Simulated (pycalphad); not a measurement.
Source of the numbers: pycalphad with the COST 507 light-alloy database (1999); pressure 1 atm. The data set is of 1999 and partly superseded. Amounts are mole fractions of atoms.

Task: Give the equilibrium state of Mg-0.86Cu-3.88Si (at.%) at 227 °C.

Result: hcp, fraction 0.858, with <0.01 Cu, <0.01 Si at.%; MG2SI, fraction 0.116, with no Cu, 33.3 Si at.%; CUMG2, fraction 0.026, with 33.3 Cu, no Si at.%.

Task: Give the equilibrium state of Mg-0.86Cu-3.88Si (at.%) at 527 °C.

Result: hcp, fraction 0.820, with 0.04 Cu, <0.01 Si at.%; MG2SI, fraction 0.113, with no Cu, 33.3 Si at.%; liquid, fraction 0.067, with 12.4 Cu, 1.6 Si at.%.

Database names, with the compositions (at.%) that they take in these runs: MG2SI: Mg 67 Si 33; CUMG2: Mg 67 Cu 33. An entry "none" or "no" means that the model of the phase leaves that element out.
